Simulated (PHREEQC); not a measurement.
PHREEQC input (ion-association model, phreeqc.dat):

```
SOLUTION 1
  temp 25
  units mmol/kgw
  pH 7 charge
  S(6) 73
  Cu(2) 27
  Na 92
  Cl 79
END
```

Output (species under 1e-12 mol/kgw left out):

```
Initial solution 1.

-----------------------------Solution composition------------------------------

	Elements           Molality       Moles

	Cl                7.900e-02   7.900e-02
	Cu(2)             2.700e-02   2.700e-02
	Na                9.200e-02   9.200e-02
	S(6)              7.300e-02   7.300e-02

----------------------------Description of solution----------------------------

                                       pH  =   1.454      Charge balance
                                       pe  =   4.000
    Specific Conductance (µS/cm,  25°C)  = 25458
                        Density (g/cm³)  =   1.00779
                               Volume (L)  =   1.00588
                        Activity of water  =   0.995
                 Ionic strength (mol/kgw)  =   2.131e-01
                       Mass of water (kg)  =   1.000e+00
                 Total alkalinity (eq/kg)  =  -7.900e-02
                       Temperature (°C)  =  25.00
                  Electrical balance (eq)  =  -2.776e-17
 Percent error, 100*(Cat-|An|)/(Cat+|An|)  =  -0.00
                               Iterations  =   9
                                  Total H  = 1.110914e+02
                                  Total O  = 5.579822e+01

----------------------------Distribution of species----------------------------

                                               Log       Log       Log    mole V
   Species          Molality    Activity  Molality  Activity     Gamma  cm³/mol

   H+              4.420e-02   3.514e-02    -1.355    -1.454    -0.100      0.00
   H2O             5.551e+01   9.949e-01     1.744    -0.002     0.000     18.07
Cl            7.900e-02
   Cl-             7.778e-02   5.529e-02    -1.109    -1.257    -0.148     18.47
   CuCl+           1.173e-03   8.374e-04    -2.931    -3.077    -0.147      1.16
   CuCl2           2.367e-05   2.486e-05    -4.626    -4.604     0.021     31.02
   CuCl3-          6.835e-09   4.878e-09    -8.165    -8.312    -0.147     (0)
   CuCl4-2         4.639e-12   1.352e-12   -11.334   -11.869    -0.536     (0)
Cu(2)         2.700e-02
   Cu+2            1.751e-02   5.627e-03    -1.757    -2.250    -0.493    -25.74
   CuSO4           8.290e-03   8.707e-03    -2.081    -2.060     0.021     13.09
   CuCl+           1.173e-03   8.374e-04    -2.931    -3.077    -0.147      1.16
   CuCl2           2.367e-05   2.486e-05    -4.626    -4.604     0.021     31.02
   CuCl3-          6.835e-09   4.878e-09    -8.165    -8.312    -0.147     (0)
   CuOH+           2.232e-09   1.593e-09    -8.651    -8.798    -0.147     (0)
   CuCl4-2         4.639e-12   1.352e-12   -11.334   -11.869    -0.536     (0)
   Cu2(OH)2+2      3.626e-12   1.110e-12   -11.441   -11.955    -0.514     (0)
Na            9.200e-02
   Na+             8.862e-02   6.600e-02    -1.052    -1.180    -0.128     -0.91
   NaSO4-          3.377e-03   2.507e-03    -2.471    -2.601    -0.129     17.69
S(6)          7.300e-02
   HSO4-           3.480e-02   2.589e-02    -1.458    -1.587    -0.128     40.66
   SO4-2           2.653e-02   7.578e-03    -1.576    -2.120    -0.544     16.14
   CuSO4           8.290e-03   8.707e-03    -2.081    -2.060     0.021     13.09
   NaSO4-          3.377e-03   2.507e-03    -2.471    -2.601    -0.129     17.69

------------------------------Saturation indices-------------------------------

  Phase               SI** log IAP   log K(298 K,   1 atm)

  H2(g)           -10.96    -14.06   -3.10  H2
  H2O(g)           -1.51     -0.00    1.50  H2O
  Halite           -4.01     -2.44    1.57  NaCl
  O2(g)           -61.38    -64.27   -2.89  O2

**For a gas, SI = log10(fugacity). Fugacity = pressure * phi / 1 atm.
  For ideal gases, phi = 1.
```

This is a speciation only: nothing precipitates in the calculation. Complexes and solids missing from the database can't appear. Rows of some solids may be left out of the saturation table. The pe isn't typed and stays at its default of 4, so the indices of metals, sulfur and redox gases mean little.
